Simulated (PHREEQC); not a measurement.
## Alkaline etch or developer

Consider water at 25 °C with 0.0058 mol/kgw NH3, 0.00015 mol/kgw H4SiO4 and 0.0015 mol/kgw K2CO3. Closed to the air; pH follows from the charge balance.

Model: ion-association model, phreeqc.dat, run in PHREEQC.

Give the saturation index SI = log(IAP/K) of Quartz (SiO2), Chalcedony (SiO2), SiO2(a) (SiO2), before anything precipitates. Which could form?

Quartz -0.77; Chalcedony -1.19; SiO2(a) -2.03. All of them are undersaturated. (pH 10.67.)

A positive SI says that a solid can form, not how fast.
